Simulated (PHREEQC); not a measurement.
Model water analysis in mmol/kgw, 25 °C, pH 7.98, pe 9.4:

```
constituent           mmol/kgw
--------------------  --------
Na                         356
K                         8.18
Ca                        6.67
Mg                        65.2
Cl                         428
S(6)                      35.1
Alkalinity (meq/kgw)    0.0502
Ni                       0.282
Ba                        0.02
Cd                       0.483
```

Cl is adjusted to close the charge balance.
Valence states are taken as typed.

Equilibrium calculation in PHREEQC: ion-association model, wateq4f.dat.

```json
{
  "ionic_strength": "0.556 mol/kgw",
  "activity_of_water": "0.985"
}
```

```tsv
species	molality	activity	log γ
Cl-	0.438	0.279	-0.196
Na+	0.350	0.247	-0.150
Mg+2	0.0543	0.0158	-0.537
SO4-2	0.0170	0.00335	-0.706
MgSO4	0.0109	0.0124	0.056
K+	0.00800	0.00509	-0.196
NaSO4-	0.00607	0.00416	-0.164
Ca+2	0.00580	0.00148	-0.592
CaSO4	0.000873	0.000992	0.056
CdCl+	0.000229	0.000169	-0.133
KSO4-	0.000175	0.000120	-0.164
CdCl2	0.000173	0.000197	0.056
Ni+2	0.000166	4.89e-5	-0.531
CdCl3-	4.70e-5	3.46e-5	-0.133
NiCl+	4.65e-5	3.42e-5	-0.133
NiCl2	3.05e-5	3.47e-5	0.056
```

No solid was allowed to form. The solution is supersaturated, for example in Barite, Ni(OH)2, so a real one may precipitate; this is no full list.
